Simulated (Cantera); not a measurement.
What does this Cantera script print?

```python
import numpy as np
import cantera as ct

gas_names = [...]  # 123 gases of nasa_gas.yaml made of C, H, O, Si
cond_names = """
    C(gr) C6H6(L) C7H8(L) C8H18(L),n-octa H2O(s) H2O(L) Si(cr) Si(L) SiC(b) SiO2(Lqz) SiO2(hqz) SiO2(L)
""".split()


# ... load() reads the species with a 1 bar reference pressure and builds the phases ...
atoms = {
    'SiC': {'Si': 1, 'C': 1},
    'H2O': {'H': 2, 'O': 1},
    'H2': {'H': 2},
}
top_T = {'C(gr)': 4500, 'SiC(b)': 3050}  # K; cautious upper limits of use, not melting points


# ... equilibrate(T, P, feed) seeds the gas with the atoms and calls Mixture.equilibrate('TP', solver="vcs", rtol=1e-11, max_steps=5000) ...
results = []
P = 4.8  # Pa
for T in [900, 1000, 1100, 1200, 1300, 1400, 1500, 1600, 1700, 1800, 1900, 2000, 2100, 2200]:
    for m in [1.8, 4.2, 9.7, 23, 52, 120, 280]:
        feed = {'SiC': 1, 'H2O': 0.0022, 'H2': m}  # mol
        mix = equilibrate(T, P, feed)
        results.append((T, P, feed, dict(zip(mix.species_names, mix.species_moles))))

for T, P, feed, n in results:
    print(f"{T:7g} {feed['H2']:10.4g}  " + (" + ".join(c for c in cond_names if n.get(c, 0) > 1e-12) or "gas only"))
```

It prints:

```
    900        1.8  C(gr) + SiC(b) + SiO2(hqz)
    900        4.2  C(gr) + SiC(b) + SiO2(hqz)
    900        9.7  C(gr) + SiC(b) + SiO2(hqz)
    900         23  SiC(b) + SiO2(hqz)
    900         52  SiC(b) + SiO2(hqz)
    900        120  SiC(b) + SiO2(hqz)
    900        280  SiC(b) + SiO2(hqz)
   1000        1.8  SiC(b) + SiO2(hqz)
   1000        4.2  SiC(b) + SiO2(hqz)
   1000        9.7  SiC(b) + SiO2(hqz)
   1000         23  SiC(b) + SiO2(hqz)
   1000         52  SiC(b) + SiO2(hqz)
   1000        120  SiC(b) + SiO2(hqz)
   1000        280  SiC(b) + SiO2(hqz)
   1100        1.8  SiC(b) + SiO2(hqz)
   1100        4.2  SiC(b) + SiO2(hqz)
   1100        9.7  SiC(b)
   1100         23  SiC(b)
   1100         52  SiC(b)
   1100        120  SiC(b)
   1100        280  SiC(b)
   1200        1.8  SiC(b)
   1200        4.2  SiC(b)
   1200        9.7  SiC(b)
   1200         23  SiC(b)
   1200         52  SiC(b)
   1200        120  SiC(b)
   1200        280  SiC(b)
   1300        1.8  SiC(b)
   1300        4.2  SiC(b)
   1300        9.7  SiC(b)
   1300         23  SiC(b)
   1300         52  SiC(b)
   1300        120  SiC(b)
   1300        280  SiC(b)
   1400        1.8  SiC(b)
   1400        4.2  SiC(b)
   1400        9.7  SiC(b)
   1400         23  SiC(b)
   1400         52  SiC(b)
   1400        120  SiC(b)
   1400        280  SiC(b)
   1500        1.8  SiC(b)
   1500        4.2  SiC(b)
   1500        9.7  SiC(b)
   1500         23  SiC(b)
   1500         52  SiC(b)
   1500        120  SiC(b)
   1500        280  SiC(b)
   1600        1.8  SiC(b)
   1600        4.2  SiC(b)
   1600        9.7  SiC(b)
   1600         23  SiC(b)
   1600         52  SiC(b)
   1600        120  SiC(b)
   1600        280  SiC(b)
   1700        1.8  SiC(b)
   1700        4.2  SiC(b)
   1700        9.7  SiC(b)
   1700         23  SiC(b)
   1700         52  C(gr) + SiC(b)
   1700        120  C(gr) + SiC(b)
   1700        280  C(gr) + SiC(b)
   1800        1.8  C(gr) + SiC(b)
   1800        4.2  C(gr) + SiC(b)
   1800        9.7  C(gr) + SiC(b)
   1800         23  C(gr) + SiC(b)
   1800         52  C(gr) + SiC(b)
   1800        120  C(gr) + SiC(b)
   1800        280  C(gr) + SiC(b)
   1900        1.8  C(gr) + SiC(b)
   1900        4.2  C(gr) + SiC(b)
   1900        9.7  C(gr) + SiC(b)
   1900         23  C(gr) + SiC(b)
   1900         52  C(gr) + SiC(b)
   1900        120  C(gr)
   1900        280  C(gr)
   2000        1.8  C(gr) + SiC(b)
   2000        4.2  C(gr) + SiC(b)
   2000        9.7  C(gr) + SiC(b)
   2000         23  C(gr)
   2000         52  C(gr)
   2000        120  C(gr)
   2000        280  C(gr)
   2100        1.8  C(gr) + SiC(b)
   2100        4.2  C(gr)
   2100        9.7  C(gr)
   2100         23  C(gr)
   2100         52  C(gr)
   2100        120  C(gr)
   2100        280  C(gr)
   2200        1.8  C(gr)
   2200        4.2  C(gr)
   2200        9.7  C(gr)
   2200         23  C(gr)
   2200         52  C(gr)
   2200        120  C(gr)
   2200        280  gas only
```

Equilibrium computed with Cantera from the NASA thermochemical tables; the gas is ideal and each condensed phase is pure. Mutual solubility and eutectic melting of coexisting phases are not modelled.
